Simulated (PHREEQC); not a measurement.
Part of a PHREEQC output (ion-association model, wateq4f.dat) (species under 1e-09 mol/kgw left out):

```
Initial solution 1.

-----------------------------Solution composition------------------------------

	Elements           Molality       Moles

	Li                1.880e-01   1.880e-01
	Ni                1.300e-04   1.300e-04
	S(6)              3.141e-01   3.141e-01

----------------------------Description of solution----------------------------

                                       pH  =   0.835      Charge balance
                                       pe  =   4.000
                        Activity of water  =   0.988
                 Ionic strength (mol/kgw)  =   4.228e-01
                       Mass of water (kg)  =   1.000e+00
                 Total alkalinity (eq/kg)  =  -4.400e-01
                       Temperature (°C)  =  25.00
                  Electrical balance (eq)  =   1.359e-12
 Percent error, 100*(Cat-|An|)/(Cat+|An|)  =   0.00
                               Iterations  =   9
                                  Total H  = 1.114524e+02
                                  Total O  = 5.676274e+01

----------------------------Distribution of species----------------------------

                                               Log       Log       Log    mole V
   Species          Molality    Activity  Molality  Activity     Gamma  cm³/mol

   H+              1.898e-01   1.462e-01    -0.722    -0.835    -0.113      0.00
   H2O             5.551e+01   9.884e-01     1.744    -0.005     0.000     18.07
Li            1.880e-01
   Li+             1.784e-01   1.276e-01    -0.749    -0.894    -0.145     (0)
   LiSO4-          9.613e-03   6.645e-03    -2.017    -2.178    -0.160     (0)
Ni            1.300e-04
   Ni+2            8.111e-05   2.312e-05    -4.091    -4.636    -0.545     (0)
   NiSO4           4.877e-05   5.376e-05    -4.312    -4.270     0.042     (0)
   Ni(SO4)2-2      1.208e-07   3.443e-08    -6.918    -7.463    -0.545     (0)
S(6)          3.141e-01
   HSO4-           2.502e-01   1.695e-01    -0.602    -0.771    -0.169     (0)
   SO4-2           5.430e-02   1.193e-02    -1.265    -1.924    -0.658     (0)
   LiSO4-          9.613e-03   6.645e-03    -2.017    -2.178    -0.160     (0)
   NiSO4           4.877e-05   5.376e-05    -4.312    -4.270     0.042     (0)
   Ni(SO4)2-2      1.208e-07   3.443e-08    -6.918    -7.463    -0.545     (0)

------------------------------Saturation indices-------------------------------

  Phase               SI** log IAP   log K(298 K,   1 atm)

  Bunsenite       -15.42     -2.97   12.45  NiO
  H2(g)            -9.67    -12.82   -3.15  H2
  H2O(g)           -1.52     -0.01    1.51  H2O
  Morenosite       -4.24     -6.60   -2.36  NiSO4:7H2O
  Ni(OH)2         -13.78     -2.98   10.80  Ni(OH)2
  Ni4(OH)6SO4     -47.49    -15.49   32.00  Ni4(OH)6SO4
  O2(g)           -63.86    -66.75   -2.89  O2
  Retgersite       -4.55     -6.59   -2.04  NiSO4:6H2O

**For a gas, SI = log10(fugacity). Fugacity = pressure * phi / 1 atm.
  For ideal gases, phi = 1.
```

Task: What share of the Ni does its main species hold, and what mean charge does dissolved Ni carry?

Result: Ni+2 holds 62 % of the Ni; over all its species the charge per Ni is 1.25.

Precipitation was switched off in this run. Species that the database lacks are ignored. Rows of some solids may be left out of the saturation table. The pe isn't typed and stays at its default of 4, so the indices of metals, sulfur and redox gases mean little.
